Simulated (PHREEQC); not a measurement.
PHREEQC input (ion-association model, wateq4f.dat):

```
SOLUTION 1
  temp 25
  units mol/kgw
  pH 7 charge
  K 0.18
  Al 0.0016
  Na 0.0636
  C(4) 0.031
END
```

Output (species under 1e-12 mol/kgw left out):

```
Initial solution 1.

-----------------------------Solution composition------------------------------

	Elements           Molality       Moles

	Al                1.600e-03   1.600e-03
	C(4)              3.100e-02   3.100e-02
	K                 1.800e-01   1.800e-01
	Na                6.360e-02   6.360e-02

----------------------------Description of solution----------------------------

                                       pH  =  13.094      Charge balance
                                       pe  =   4.000
                        Activity of water  =   0.992
                 Ionic strength (mol/kgw)  =   2.603e-01
                       Mass of water (kg)  =   1.000e+00
                 Total alkalinity (eq/kg)  =   2.484e-01
                       Total CO2 (mol/kg)  =   3.100e-02
                       Temperature (°C)  =  25.00
                  Electrical balance (eq)  =  -1.886e-12
 Percent error, 100*(Cat-|An|)/(Cat+|An|)  =  -0.00
                               Iterations  =  14
                                  Total H  = 1.111989e+02
                                  Total O  = 5.578563e+01

----------------------------Distribution of species----------------------------

                                               Log       Log       Log    mole V
   Species          Molality    Activity  Molality  Activity     Gamma  cm³/mol

   OH-             1.800e-01   1.234e-01    -0.745    -0.909    -0.164     (0)
   H2O             5.551e+01   9.924e-01     1.744    -0.003     0.000     18.07
Al            1.600e-03
   Al(OH)4-        1.600e-03   1.137e-03    -2.796    -2.944    -0.148     (0)
   Al(OH)3         4.610e-11   4.894e-11   -10.336   -10.310     0.026     (0)
C(4)          3.100e-02
   CO3-2           2.385e-02   6.778e-03    -1.622    -2.169    -0.546     (0)
   NaCO3-          7.133e-03   5.208e-03    -2.147    -2.283    -0.137     (0)
   HCO3-           1.594e-05   1.164e-05    -4.798    -4.934    -0.137     (0)
   NaHCO3          2.543e-07   2.700e-07    -6.595    -6.569     0.026     (0)
   CO2             1.999e-12   2.123e-12   -11.699   -11.673     0.026     (0)
K             1.800e-01
   K+              1.800e-01   1.245e-01    -0.745    -0.905    -0.160     (0)
Na            6.360e-02
   Na+             5.647e-02   4.126e-02    -1.248    -1.384    -0.136     (0)
   NaCO3-          7.133e-03   5.208e-03    -2.147    -2.283    -0.137     (0)
   NaHCO3          2.543e-07   2.700e-07    -6.595    -6.569     0.026     (0)

------------------------------Saturation indices-------------------------------

  Phase               SI** log IAP   log K(298 K,   1 atm)

  Al(OH)3(a)       -4.17      6.63   10.80  Al(OH)3
  Boehmite         -1.95      6.63    8.58  AlOOH
  CO2(g)          -10.21    -11.67   -1.47  CO2
  Diaspore         -0.25      6.63    6.88  AlOOH
  Gibbsite         -1.48      6.63    8.11  Al(OH)3
  H2(g)           -34.19    -37.34   -3.15  H2
  H2O(g)           -1.51     -0.00    1.51  H2O
  Nahcolite        -5.77     -6.32   -0.55  NaHCO3
  Natron           -3.66     -4.97   -1.31  Na2CO3:10H2O
  O2(g)           -14.82    -17.71   -2.89  O2
  Thermonatrite    -5.07     -4.94    0.12  Na2CO3:H2O
  Trona           -10.47    -11.26   -0.80  NaHCO3:Na2CO3:2H2O

**For a gas, SI = log10(fugacity). Fugacity = pressure * phi / 1 atm.
  For ideal gases, phi = 1.
```

No solid was allowed to form. Rows of some solids may be left out of the saturation table. The pe isn't typed and stays at its default of 4, so the indices of metals, sulfur and redox gases mean little.
